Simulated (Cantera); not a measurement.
A Cantera script and what it prints.

```python
import numpy as np
import cantera as ct

gas_names = """
    Hg H2O H2
""".split()
cond_names = """
    HgO(s)
""".split()


# ... load() reads the species with a 1 bar reference pressure and builds the phases ...
species = {s.name: s for s in load("nasa_gas.yaml", gas_names) + load("nasa_condensed.yaml", cond_names)}
# Each term lists the table entries of one substance; the one whose range holds T is used.
reactions = {
    'Hg(g) + H2O(g) = HgO + H2(g)':
        [(-1, ['Hg']), (-1, ['H2O']), (1, ['HgO(s)']), (1, ['H2'])],
}


def pick(names, T):
    return next(species[n] for n in names if species[n].thermo.min_temp <= T <= species[n].thermo.max_temp)


results = []
for label, terms in reactions.items():
    print(label)
    print("     T/K   dH/kJ  dS/(J/K)   dG/kJ   log10 K")
    for T in [300, 700, 725, 750, 775, 800]:
        used = [(nu, pick(names, T)) for nu, names in terms]
        dH = sum(nu * s.thermo.h(T) for nu, s in used) / 1e6
        dS = sum(nu * s.thermo.s(T) for nu, s in used) / 1e3
        dG = dH - T * dS / 1e3
        logK = -dG * 1e6 / (ct.gas_constant * T * np.log(10))
        results.append((label, T, dH, dS, dG, logK, [s.name for _, s in used]))
        print(f"{T:8g} {dH:8.1f} {dS:8.1f} {dG:8.1f} {logK:8.2f}")
```

Result:

```
Hg(g) + H2O(g) = HgO + H2(g)
     T/K   dH/kJ  dS/(J/K)   dG/kJ   log10 K
     300     89.7   -162.7    138.5   -24.12
     700     99.4   -142.7    199.3   -14.87
     725    100.1   -141.7    202.8   -14.61
     750    100.8   -140.8    206.4   -14.37
     775    101.4   -139.9    209.9   -14.14
     800    102.1   -139.0    213.4   -13.93
```

Source: NASA polynomial tables (part measured, part estimated), evaluated in Cantera. Condensed species are held in their standard states even where they would react or evaporate.
